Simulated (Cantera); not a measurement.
A Cantera script and what it prints.

```python
import numpy as np
import cantera as ct

gas_names = """
    C CCL CCL2 CCL3 CCL4 CH CHCL CHCL3 CH2 CH2CL2 CH3 CH3CL CH4 C2 C2CL2 C2CL4 C2CL6 C2H C2HCL
    C2H2,acetylene C2H2,vinylidene C2H3,vinyl C2H4 C2H5 C2H6 C3 C3H3,propargyl C3H4,allene C3H4,propyne
    C3H4,cyclo- C3H5,allyl C3H6,propylene C3H6,cyclo- C3H7,n-propyl C3H7,i-propyl C3H8 C4 C4H2
    C4H4,1,3-cyclo- C4H6,butadiene C4H6,2-butyne C4H6,cyclo- C4H8,1-butene C4H8,cis2-buten
    C4H8,tr2-butene C4H8,isobutene C4H8,cyclo- C4H9,n-butyl C4H9,i-butyl C4H9,s-butyl C4H9,t-butyl
    C4H10,isobutane C4H10,n-butane C5 C5H6,1,3cyclo- C5H8,cyclo- C5H10,1-pentene C5H10,cyclo-
    C5H11,pentyl C5H11,t-pentyl C5H12,n-pentane C5H12,i-pentane CH3C(CH3)2CH3 C6H2 C6H5,phenyl C6H6
    C6H10,cyclo- C6H12,1-hexene C6H12,cyclo- C6H13,n-hexyl C7H7,benzyl C7H8 C7H14,1-heptene
    C7H15,n-heptyl C7H16,n-heptane C8H8,styrene C8H10,ethylbenz C8H16,1-octene C8H17,n-octyl
    C8H18,isooctane C8H18,n-octane C9H19,n-nonyl C10H8,naphthale C10H21,n-decyl C12H9,o-bipheny
    C12H10,bipheny CL CL2 H HCL H2 Si SiC SiC2 SiC4H12 SiCL SiCL2 SiCL3 SiCL4 SiH SiHCL3 SiH2 SiH2CL2
    SiH3 SiH3CL SiH4 Si2 Si2C Si3
""".split()
cond_names = """
    C(gr) C6H6(L) C7H8(L) C8H18(L),n-octa Si(cr) Si(L) SiC(b)
""".split()


def load(file, names, dense=False):
    # The tables refer to 1 bar. Condensed volumes are neglected.
    table = {s.name: s for s in ct.Species.list_from_file(file)}
    out = []
    for n in names:
        d = dict(table[n].input_data)
        d["thermo"] = dict(d["thermo"], **{"reference-pressure": 1e5})
        if dense:
            d["equation-of-state"] = {"model": "constant-volume", "density": "1e6 g/cm^3"}
        out.append(ct.Species.from_dict(d))
    return out


gas = ct.Solution(thermo="ideal-gas", species=load("nasa_gas.yaml", gas_names))
cond = {s.name: ct.Solution(thermo="fixed-stoichiometry", species=[s], name=s.name)
        for s in load("nasa_condensed.yaml", cond_names, dense=True)}
atoms = {
    'SiHCl3': {'Si': 1, 'H': 1, 'CL': 3},
    'C2H4': {'C': 2, 'H': 4},
    'H2': {'H': 2},
    'C2H2': {'C': 2, 'H': 2},
}
top_T = {'C(gr)': 4500, 'SiC(b)': 3050}  # K; cautious upper limits of use, not melting points


def equilibrate(T, P, feed):
    n = {}
    for name, mol in feed.items():
        for a, k in atoms[name].items():
            n[a] = n.get(a, 0.0) + k * mol
    gas.TPX = T, P, n
    mass = sum(n.values()) * gas.mean_molecular_weight
    gas.equilibrate("TP")
    valid = [c for c in cond.values() if c.min_temp <= T <= top_T.get(c.name, c.max_temp)]
    mix = ct.Mixture([(gas, mass / gas.mean_molecular_weight)] + [(c, 0.0) for c in valid])
    mix.T, mix.P = T, P
    mix.equilibrate("TP", solver="vcs", rtol=1e-11, max_steps=5000)
    return mix


results = []
feed = {'SiHCl3': 1, 'C2H4': 0.11, 'H2': 18, 'C2H2': 0.17}  # mol
T = 2425  # K
P = 580  # Pa
mix = equilibrate(T, P, feed)
results.append((T, P, feed, dict(zip(mix.species_names, mix.species_moles))))
print(gas.report(threshold=0.001))
for i in range(1, mix.n_phases):
    print(f"{mix.phase(i).name:16s} {mix.phase_moles(i):12.5e} mol")
```

It prints:

```
       temperature   2425 K
          pressure   580 Pa
           density   0.00021671 kg/m^3
  mean mol. weight   7.5335 kg/kmol
   phase of matter   gas

                          1 kg             1 kmol
                     ---------------   ---------------
          enthalpy        1.5545e+07        1.1711e+08  J
   internal energy        1.2869e+07        9.6945e+07  J
           entropy             33101        2.4936e+05  J/K
    Gibbs function       -6.4724e+07        -4.876e+08  J
 heat capacity c_p            4331.3             32630  J/K
 heat capacity c_v            3227.6             24315  J/K

                      mass frac. Y      mole frac. X     chem. pot. / RT
                     ---------------   ---------------   ---------------
    C2H2,acetylene          0.017069         0.0049384           -32.105
                CL          0.098439          0.020919           -26.142
                 H          0.025236           0.18861           -12.851
               HCL           0.48592           0.10041           -38.992
                H2           0.17237           0.64411           -25.701
                Si           0.11131          0.029857           -9.6768
              SiC2          0.042075         0.0060831            -16.08
              SiCL          0.013115         0.0015551           -35.819
             SiCL2          0.020986         0.0015972            -61.96
              Si2C          0.010218          0.001129           -22.555
     [  +99 minor]         0.0032673        0.00078857

C(gr)             0.00000e+00 mol
Si(L)             0.00000e+00 mol
SiC(b)            0.00000e+00 mol
```

Equilibrium computed with Cantera from the NASA thermochemical tables; the gas is ideal and each condensed phase is pure. The tables' values for SiCl are old estimates; treat these amounts as uncertain. Gases not in the tables: Si2H6 and higher silanes.
